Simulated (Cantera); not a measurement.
## Dilute partial oxidation

A perfectly stirred reactor is fed with C₂H₆ : O₂ : N₂ = 0.024 : 0.034 : 1 (molar parts), at 12.8 atm; it is held at 1623 K, and followed from long to short residence time.

Detailed kinetics in Cantera: GRI-Mech 3.0 (53 species, 325 reactions). The pressure lies above the range GRI-Mech 3.0 was tuned for (to about 10 atm). The temperature is held fixed by assumption; the heat of reaction is taken as removed at once.

```json
[
 {"τ (s)": "1.8", "x C₂H₆": "2.70e-6", "x O₂": "3.45e-5", "x OH": "1.23e-7", "x CH₂": "2.30e-9", "x HCO": "1.31e-9", "x NO₂": "<1e-12"},
 {"τ (s)": "0.64", "x C₂H₆": "6.52e-6", "x O₂": "9.26e-5", "x OH": "1.63e-7", "x CH₂": "5.20e-9", "x HCO": "1.26e-9", "x NO₂": "<1e-12"},
 {"τ (s)": "0.23", "x C₂H₆": "1.51e-5", "x O₂": "0.000223", "x OH": "2.22e-7", "x CH₂": "1.18e-8", "x HCO": "1.55e-9", "x NO₂": "3.61e-12"},
 {"τ (s)": "0.084", "x C₂H₆": "3.17e-5", "x O₂": "0.000457", "x OH": "3.20e-7", "x CH₂": "2.57e-8", "x HCO": "2.55e-9", "x NO₂": "1.06e-11"},
 {"τ (s)": "0.030", "x C₂H₆": "6.23e-5", "x O₂": "0.000827", "x OH": "5.01e-7", "x CH₂": "5.52e-8", "x HCO": "5.29e-9", "x NO₂": "2.55e-11"},
 {"τ (s)": "0.011", "x C₂H₆": "0.000113", "x O₂": "0.00134", "x OH": "8.24e-7", "x CH₂": "1.13e-7", "x HCO": "1.22e-8", "x NO₂": "5.30e-11"},
 {"τ (s)": "0.0040", "x C₂H₆": "0.000199", "x O₂": "0.00210", "x OH": "1.43e-6", "x CH₂": "2.26e-7", "x HCO": "3.01e-8", "x NO₂": "1.04e-10"},
 {"τ (s)": "0.0014", "x C₂H₆": "0.000358", "x O₂": "0.00330", "x OH": "2.60e-6", "x CH₂": "4.54e-7", "x HCO": "8.17e-8", "x NO₂": "2.00e-10"}
]
```
x: mole fraction; the columns are a selection and need not sum to one.
